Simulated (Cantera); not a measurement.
A closed system holds: 1 mol CCl₄, 0.37 mol HCl, at 2125 K and 14000 Pa.

Equilibrium computed with Cantera from the NASA thermochemical tables; the gas is ideal and each condensed phase is pure. The numbers say what is thermodynamically allowed, not how fast it happens.

```tsv
species	before	after
Cl	0.836	0.624
HCl	0.0909	0.335
Cl₂	0.0730	0.0407
H₂	5.99e-7	1.46e-5
H	7.51e-6	3.71e-5
CCl₂	1.02e-5	5.68e-6
C₂Cl₂	0.000101	5.64e-5
C(graphite), mol	0.999	0.999
```
Gas species are given as mole fractions.

Which change was made?
(A) CCl₄ replaced by CH₃Cl
(B) temperature from 2125 K to 900 K
(C) temperature from 2125 K to 1523 K
(D) HCl from 0.37 to 1.9 mol

D, HCl from 0.37 to 1.9 mol
